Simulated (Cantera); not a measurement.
**Dilute partial oxidation**

An isothermal, constant-pressure homogeneous reactor starts with C2H6 : O2 : N2 = 0.011 : 0.045 : 1 (molar parts), at 1550 K and 2.66 atm.

Computed with Cantera and GRI-Mech 3.0 (53 species, 325 reactions). The temperature is held fixed by assumption; the heat of reaction is taken as removed at once.

```tsv
t (s)	x C2H6	x O2	x CO2	x C2H	x C2H4
2.00e-6	0.0104	0.0426	3.21e-9	<1e-12	2.21e-6
9.25e-6	0.00991	0.0425	1.35e-6	5.11e-12	0.000256
4.28e-5	0.00137	0.0357	0.000298	1.10e-7	0.00443
0.000198	<1e-12	0.00963	0.0142	<1e-12	<1e-12
0.000917	<1e-12	0.00660	0.0197	<1e-12	<1e-12
0.00424	<1e-12	0.00614	0.0206	<1e-12	<1e-12
0.0196	<1e-12	0.00611	0.0207	<1e-12	<1e-12
0.0908	<1e-12	0.00611	0.0207	<1e-12	<1e-12
0.420	<1e-12	0.00611	0.0207	<1e-12	<1e-12
1.95	<1e-12	0.00611	0.0207	<1e-12	<1e-12
9.00	<1e-12	0.00611	0.0207	<1e-12	<1e-12
```
x: mole fraction; the columns are a selection and need not sum to one.

Equilibrium at this temperature and pressure: C2H6 <1e-12, O2 0.00598, CO2 0.0207, C2H <1e-12, C2H4 <1e-12 (gas phase only).
